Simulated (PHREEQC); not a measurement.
Acid rinse or clean with buffer (model solution)

Solution A (42 mmol/kgw H2SO4, 2.8 mmol/kgw CaCl2 and 0.22 mmol/kgw CuCl2) is mixed with solution B (0.23 mol NaH2PO4, 0.008 mol Na2HPO4 and 0.0021 mol KCl per kg of water) at 20 °C; shares are by mass of water, 1 kg in all. O2 is buffered at 0.21 atm. CO2 from the air is kept out. No solid was allowed to form.

The series has 11 steps of share of solution B, from 0 to 1.

All values are PHREEQC results (ion-association model, wateq4f.dat), not measurements.

Between which two steps does the pH jump most, and from what to what?

Between share of solution B = 0.9 and 1: from 4.12 to 5.29.

H3PO4, which wateq4f.dat lacks, is added to it with the constant of phreeqc.dat. The database has no phosphate complexes of Cu.
